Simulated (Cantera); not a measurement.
Feed: 1 mol C, 2.4 mol CO₂, 1.9 mol N₂, at 825 K.

Method: chemical equilibrium by Gibbs-energy minimisation in Cantera with the NASA 1993 tables (ideal gas, pure condensed phases). Candidate condensed phases: C; 24 gas species. The numbers say what is thermodynamically allowed, not how fast it happens.

**Question.** At 10.0 Pa, list the 3 most abundant gas species with their mole fractions, and the condensed phases.

**Answer.** CO 0.377, N₂ 0.358, CO₂ 0.264. Condensed: gas only.
